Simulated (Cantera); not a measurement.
Predominance diagram of Ba at 1502 °C against the partial pressures of O2 and F2 (log10, bar). Standard-state values (1 bar) from the NASA 1993 polynomials, evaluated with Cantera. Candidates: Ba(l), BaF2(l), BaO(s). Only these pure phases compete in this equilibrium. Not in the tables: the peroxide, oxide halides.

Q: Which phase is stable at these pairs, and which metal-bearing vapour leads over it? (-11.9, -15.7); (-0.7, -7.3); (-8.4, -4.6); (0, -18.4); (0, -4.6); (-11.9, -18.4); (-3.5, -10.1)

A: 
```tsv
log p(O2)	log p(F2)	phase	chief vapour	log p (bar)
-11.9	-15.7	BaF2(l)	BaF2	-2.7
-0.7	-7.3	BaF2(l)	BaF2	-2.7
-8.4	-4.6	BaF2(l)	BaF2	-2.7
0	-18.4	BaO(s)	BaF2	-4.9
0	-4.6	BaF2(l)	BaF2	-2.7
-11.9	-18.4	BaF2(l)	BaF2	-2.7
-3.5	-10.1	BaF2(l)	BaF2	-2.7
```
